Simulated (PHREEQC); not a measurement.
Synthetic water in mg/L, 20 °C, pH 4.17, pe 8.5: Na 336; K 11.4; Ca 20.8; Mg 7.7; Cl 154; S(6) as SO4 636; Cu(2) 1.93; B 0.098; O(0) (dissolved oxygen) 0.0702; Ba 2.75.

Valence states are taken as typed.

The numbers come from PHREEQC with the ion-association model, phreeqc.dat.

This is a speciation only: nothing precipitates in the calculation.

### Question
What ionic strength, specific conductance does the model give?

### Answer
ionic strength 0.0232 mol/kgw; specific conductance 1660 µS/cm.

### Question
In which forms is Ba present?

### Answer
Ba+2 51 %, BaSO4 49 % of the Ba.

Saturation is exceeded, for instance for Barite; the values hold only as long as no solid forms. Species that the database lacks are ignored.
